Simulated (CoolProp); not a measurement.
A single-stage vapour-compression cycle with the fluid: evaporating at 263.15 K (dew point), condensing at 316.15 K (bubble point), superheat 0 K, subcooling 2 K, compressor efficiency 0.85, no pressure losses. The same conditions are run with several fluids, on thermodynamics alone (safety and materials aside).

Values from CoolProp's reference Helmholtz-energy equation of state of each fluid (R407C: Lemmon 2003; R124: de Vries 1995; R1234yf: Lemmon 2022; R365MFC: Lemmon 2016; n-perfluorobutane: Gao 2022; c-C4F8 (RC318): Platzer 1990). The equations of Platzer and Polt are older, rougher fits. Blends and air are pseudo-pure fits.

### Question
Rank R407C, R124, R1234yf, R365MFC, n-perfluorobutane, c-C4F8 (RC318) by cooling COP, highest first.

### Answer
R365MFC (3.36), R124 (3.26), R1234yf (3.01), c-C4F8 (RC318) (2.83), R407C (2.78), n-perfluorobutane (2.43)

| fluid | pressure ratio | discharge temperature (K) | refrigerating effect (kJ/kg) | volumetric capacity (kJ/m³) |
|---|---|---|---|---|
| R407C | 5.88 | 344.5 | 142 | 1970 |
| R124 | 5.86 | 319.8 | 108 | 775 |
| R1234yf | 4.95 | 317.2 | 100 | 1260 |
| R365MFC | 10.2 | 316.2 | 141 | 105 |
| n-perfluorobutane | 6.31 | 316.1 | 42.4 | 348 |
| c-C4F8 (RC318) | 6.26 | 316.1 | 62.5 | 508 |

The compression ends wet for: R365MFC; n-perfluorobutane; c-C4F8 (RC318).
